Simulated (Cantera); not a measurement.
A Cantera script and its output.

```python
import numpy as np
import cantera as ct

gas = ct.Solution("gri30.yaml")
gas.TPX = 650, 100000, {'C2H6': 1, 'O2': 2.33, 'N2': 8.77}
flame = ct.FreeFlame(gas, width=0.04)
flame.set_refine_criteria(ratio=3, slope=0.08, curve=0.16)
flame.transport_model = "mixture-averaged"
flame.solve(loglevel=0, auto=True)
z, T = flame.grid, flame.T
thick = (T[-1] - T[0]) / np.gradient(T, z).max()
show = ['C2H6', 'O2', 'CH4', 'CH2O', 'H2O2', 'O']
print(f"laminar burning velocity  {flame.velocity[0] * 100:.3f} cm/s")
print(f"burnt temperature         {T[-1]:.1f} K")
print(f"thermal thickness         {thick * 1e3:.4f} mm")
print(f"grid points               {len(z)}")
z0 = z[flame.heat_release_rate.argmax()]
print(f"{'z/mm':>9s}{'T/K':>9s}{'u/(m/s)':>9s}" + "".join(f"{s:>11s}" for s in show))
rows = []
for k in (-3, -2, -1.5, -1, -0.5, -0.25, 0, 0.25, 0.5, 1, 2, 4, 8):
    zz = z0 + k * thick
    rows.append([k * thick, np.interp(zz, z, T), np.interp(zz, z, flame.velocity),
                 *(np.interp(zz, z, flame.X[gas.species_index(s)]) for s in show)])
    print(f"{rows[-1][0] * 1e3:9.3f}{rows[-1][1]:9.1f}{rows[-1][2]:9.3f}" + "".join(f"{x:11.3e}" for x in rows[-1][3:]))
```

Result:

```
laminar burning velocity  101.046 cm/s
burnt temperature         2201.4 K
thermal thickness         0.3885 mm
grid points               146
     z/mm      T/K  u/(m/s)       C2H6         O2        CH4       CH2O       H2O2          O
   -1.166    650.4    1.015  8.230e-02  1.917e-01  4.319e-06  5.359e-07  2.289e-07  4.309e-16
   -0.777    653.7    1.027  8.175e-02  1.902e-01  3.468e-05  6.393e-06  2.089e-06  4.589e-14
   -0.583    666.1    1.054  8.090e-02  1.876e-01  1.405e-04  3.603e-05  9.275e-06  5.714e-12
   -0.389    742.0    1.194  7.718e-02  1.780e-01  7.552e-04  3.045e-04  5.249e-05  3.192e-09
   -0.194   1129.3    1.895  5.106e-02  1.337e-01  4.053e-03  2.218e-03  1.493e-04  2.059e-06
   -0.097   1498.2    2.598  1.985e-02  8.833e-02  6.967e-03  2.250e-03  4.055e-05  3.744e-05
    0.000   1836.7    3.268  1.415e-03  4.219e-02  5.457e-03  6.972e-04  2.126e-06  2.142e-04
    0.097   2024.3    3.627  1.589e-05  1.569e-02  1.738e-03  1.791e-04  4.024e-07  3.123e-04
    0.194   2099.0    3.762  4.759e-07  5.441e-03  4.701e-04  5.861e-05  1.041e-07  2.645e-04
    0.389   2140.2    3.828  6.806e-09  7.713e-04  5.725e-05  8.431e-06  2.753e-08  1.799e-04
    0.777   2155.5    3.847  2.232e-11  1.378e-04  3.422e-06  4.877e-07  1.653e-08  1.348e-04
    1.554   2165.9    3.863  8.248e-15  9.059e-05  6.809e-08  1.058e-08  1.273e-08  9.861e-05
    3.108   2177.8    3.881  5.648e-18  5.666e-05  6.861e-10  2.731e-09  8.733e-09  6.177e-05
```

Model: GRI-Mech 3.0 (53 species, 325 reactions), integrated in Cantera. Burning velocities carry a grid error of a few per cent, more on coarse grids.
